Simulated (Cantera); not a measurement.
Dilute partial oxidation

An isothermal, constant-pressure homogeneous reactor starts with C2H4 : O2 : N2 = 0.0091 : 0.0028 : 1 (molar parts), at 1025 K and 1650 Torr.

Computed with Cantera and GRI-Mech 3.0 (53 species, 325 reactions). GRI-Mech 3.0 was tuned for natural gas; its chemistry of ethylene as a main component is partial and can be far from experiment. GRI-Mech 3.0 stops at C3 and has no aromatics, soot or wall deposition, so with more carbon than oxygen in the feed, carbon stays in small species such as C2H2 where larger ones or solid carbon would form.

| t (s) | x C2H4 | x O2 | x C2H2 | x CH2 | x H2O | x O |
|---|---|---|---|---|---|---|
| 2.00e-5 | 0.00899 | 0.00277 | 6.86e-12 | <1e-12 | <1e-12 | <1e-12 |
| 7.96e-5 | 0.00899 | 0.00277 | 2.73e-11 | <1e-12 | <1e-12 | <1e-12 |
| 0.000317 | 0.00899 | 0.00277 | 1.09e-10 | <1e-12 | <1e-12 | <1e-12 |
| 0.00126 | 0.00899 | 0.00277 | 4.33e-10 | <1e-12 | <1e-12 | <1e-12 |
| 0.00502 | 0.00899 | 0.00277 | 1.72e-9 | <1e-12 | <1e-12 | <1e-12 |
| 0.0200 | 0.00899 | 0.00277 | 6.86e-9 | <1e-12 | <1e-12 | <1e-12 |
| 0.0796 | 0.00899 | 0.00277 | 2.74e-8 | <1e-12 | 8.24e-11 | <1e-12 |
| 0.317 | 0.00620 | 5.40e-5 | 0.000222 | 1.29e-10 | 0.00154 | 1.86e-10 |
| 1.26 | 0.00603 | 3.11e-6 | 0.000397 | 1.37e-11 | 0.00156 | 2.03e-12 |
| 5.02 | 0.00585 | 6.83e-8 | 0.000624 | 5.39e-12 | 0.00156 | <1e-12 |
| 20.0 | 0.00542 | 2.36e-12 | 0.00110 | <1e-12 | 0.00156 | <1e-12 |
x: mole fraction; the columns are a selection and need not sum to one.

Equilibrium at this temperature and pressure: C2H4 0.000450, O2 <1e-12, C2H2 0.000323, CH2 <1e-12, H2O 8.24e-10, O <1e-12 (gas phase only).
